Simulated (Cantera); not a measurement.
A Cantera script and what it prints.

```python
import numpy as np
import cantera as ct

gas_names = """
    C CCL CCL2 CCL3 CCL4 CH CHCL CHCL3 CH2 CH2CL2 CH3 CH3CL CH4 C2 C2CL2 C2CL4 C2CL6 C2H C2HCL
    C2H2,acetylene C2H2,vinylidene C2H3,vinyl C2H4 C2H5 C2H6 C3 C3H3,propargyl C3H4,allene C3H4,propyne
    C3H4,cyclo- C3H5,allyl C3H6,propylene C3H6,cyclo- C3H7,n-propyl C3H7,i-propyl C3H8 C4 C4H2
    C4H4,1,3-cyclo- C4H6,butadiene C4H6,2-butyne C4H6,cyclo- C4H8,1-butene C4H8,cis2-buten
    C4H8,tr2-butene C4H8,isobutene C4H8,cyclo- C4H9,n-butyl C4H9,i-butyl C4H9,s-butyl C4H9,t-butyl
    C4H10,isobutane C4H10,n-butane C5 C5H6,1,3cyclo- C5H8,cyclo- C5H10,1-pentene C5H10,cyclo-
    C5H11,pentyl C5H11,t-pentyl C5H12,n-pentane C5H12,i-pentane CH3C(CH3)2CH3 C6H2 C6H5,phenyl C6H6
    C6H10,cyclo- C6H12,1-hexene C6H12,cyclo- C6H13,n-hexyl C7H7,benzyl C7H8 C7H14,1-heptene
    C7H15,n-heptyl C7H16,n-heptane C8H8,styrene C8H10,ethylbenz C8H16,1-octene C8H17,n-octyl
    C8H18,isooctane C8H18,n-octane C9H19,n-nonyl C10H8,naphthale C10H21,n-decyl C12H9,o-bipheny
    C12H10,bipheny CL CL2 H HCL H2 Si SiC SiC2 SiC4H12 SiCL SiCL2 SiCL3 SiCL4 SiH SiHCL3 SiH2 SiH2CL2
    SiH3 SiH3CL SiH4 Si2 Si2C Si3
""".split()
cond_names = """
    C(gr) C6H6(L) C7H8(L) C8H18(L),n-octa Si(cr) Si(L) SiC(b)
""".split()


def load(file, names, dense=False):
    # The tables refer to 1 bar. Condensed volumes are neglected.
    table = {s.name: s for s in ct.Species.list_from_file(file)}
    out = []
    for n in names:
        d = dict(table[n].input_data)
        d["thermo"] = dict(d["thermo"], **{"reference-pressure": 1e5})
        if dense:
            d["equation-of-state"] = {"model": "constant-volume", "density": "1e6 g/cm^3"}
        out.append(ct.Species.from_dict(d))
    return out


gas = ct.Solution(thermo="ideal-gas", species=load("nasa_gas.yaml", gas_names))
cond = {s.name: ct.Solution(thermo="fixed-stoichiometry", species=[s], name=s.name)
        for s in load("nasa_condensed.yaml", cond_names, dense=True)}
atoms = {
    'SiHCl3': {'Si': 1, 'H': 1, 'CL': 3},
    'C2H2': {'C': 2, 'H': 2},
    'H2': {'H': 2},
}
top_T = {'C(gr)': 4500, 'SiC(b)': 3050}  # K; cautious upper limits of use, not melting points


def equilibrate(T, P, feed):
    n = {}
    for name, mol in feed.items():
        for a, k in atoms[name].items():
            n[a] = n.get(a, 0.0) + k * mol
    gas.TPX = T, P, n
    mass = sum(n.values()) * gas.mean_molecular_weight
    gas.equilibrate("TP")
    valid = [c for c in cond.values() if c.min_temp <= T <= top_T.get(c.name, c.max_temp)]
    mix = ct.Mixture([(gas, mass / gas.mean_molecular_weight)] + [(c, 0.0) for c in valid])
    mix.T, mix.P = T, P
    mix.equilibrate("TP", solver="gibbs", rtol=1e-10, max_steps=50000)
    return mix


results = []
P = 530  # Pa
for T in [925, 1075, 1225, 1375, 1525, 1675, 1825, 1975, 2125, 2275, 2425, 2575]:
    for m in [0.076, 0.11, 0.16, 0.24, 0.35, 0.51, 0.75]:
        feed = {'SiHCl3': 1, 'C2H2': m, 'H2': 30}  # mol
        mix = equilibrate(T, P, feed)
        results.append((T, P, feed, dict(zip(mix.species_names, mix.species_moles))))

for T, P, feed, n in results:
    print(f"{T:7g} {feed['C2H2']:10.4g}  " + (" + ".join(c for c in cond_names if n.get(c, 0) > 1e-12) or "gas only"))
```

Output:

```
    925      0.076  Si(cr) + SiC(b)
    925       0.11  Si(cr) + SiC(b)
    925       0.16  SiC(b)
    925       0.24  SiC(b)
    925       0.35  SiC(b)
    925       0.51  C(gr) + SiC(b)
    925       0.75  C(gr) + SiC(b)
   1075      0.076  Si(cr) + SiC(b)
   1075       0.11  Si(cr) + SiC(b)
   1075       0.16  Si(cr) + SiC(b)
   1075       0.24  Si(cr) + SiC(b)
   1075       0.35  SiC(b)
   1075       0.51  C(gr) + SiC(b)
   1075       0.75  C(gr) + SiC(b)
   1225      0.076  Si(cr) + SiC(b)
   1225       0.11  Si(cr) + SiC(b)
   1225       0.16  Si(cr) + SiC(b)
   1225       0.24  Si(cr) + SiC(b)
   1225       0.35  SiC(b)
   1225       0.51  C(gr) + SiC(b)
   1225       0.75  C(gr) + SiC(b)
   1375      0.076  Si(cr) + SiC(b)
   1375       0.11  Si(cr) + SiC(b)
   1375       0.16  Si(cr) + SiC(b)
   1375       0.24  Si(cr) + SiC(b)
   1375       0.35  SiC(b)
   1375       0.51  C(gr) + SiC(b)
   1375       0.75  C(gr) + SiC(b)
   1525      0.076  Si(cr) + SiC(b)
   1525       0.11  Si(cr) + SiC(b)
   1525       0.16  Si(cr) + SiC(b)
   1525       0.24  Si(cr) + SiC(b)
   1525       0.35  SiC(b)
   1525       0.51  C(gr) + SiC(b)
   1525       0.75  C(gr) + SiC(b)
   1675      0.076  Si(cr) + SiC(b)
   1675       0.11  Si(cr) + SiC(b)
   1675       0.16  Si(cr) + SiC(b)
   1675       0.24  Si(cr) + SiC(b)
   1675       0.35  SiC(b)
   1675       0.51  C(gr) + SiC(b)
   1675       0.75  C(gr) + SiC(b)
   1825      0.076  Si(L) + SiC(b)
   1825       0.11  Si(L) + SiC(b)
   1825       0.16  Si(L) + SiC(b)
   1825       0.24  Si(L) + SiC(b)
   1825       0.35  SiC(b)
   1825       0.51  C(gr) + SiC(b)
   1825       0.75  C(gr) + SiC(b)
   1975      0.076  Si(L) + SiC(b)
   1975       0.11  Si(L) + SiC(b)
   1975       0.16  Si(L) + SiC(b)
   1975       0.24  SiC(b)
   1975       0.35  SiC(b)
   1975       0.51  C(gr) + SiC(b)
   1975       0.75  C(gr) + SiC(b)
   2125      0.076  SiC(b)
   2125       0.11  SiC(b)
   2125       0.16  SiC(b)
   2125       0.24  SiC(b)
   2125       0.35  SiC(b)
   2125       0.51  C(gr) + SiC(b)
   2125       0.75  C(gr) + SiC(b)
   2275      0.076  gas only
   2275       0.11  gas only
   2275       0.16  gas only
   2275       0.24  C(gr) + SiC(b)
   2275       0.35  C(gr) + SiC(b)
   2275       0.51  C(gr) + SiC(b)
   2275       0.75  C(gr) + SiC(b)
   2425      0.076  gas only
   2425       0.11  gas only
   2425       0.16  gas only
   2425       0.24  gas only
   2425       0.35  gas only
   2425       0.51  C(gr)
   2425       0.75  C(gr)
   2575      0.076  gas only
   2575       0.11  gas only
   2575       0.16  gas only
   2575       0.24  gas only
   2575       0.35  gas only
   2575       0.51  gas only
   2575       0.75  C(gr)
```

Method: chemical equilibrium by Gibbs-energy minimisation in Cantera with the NASA 1993 tables (ideal gas, pure condensed phases). Mutual solubility and eutectic melting of coexisting phases are not modelled. The tables' values for SiCl3 are old estimates.
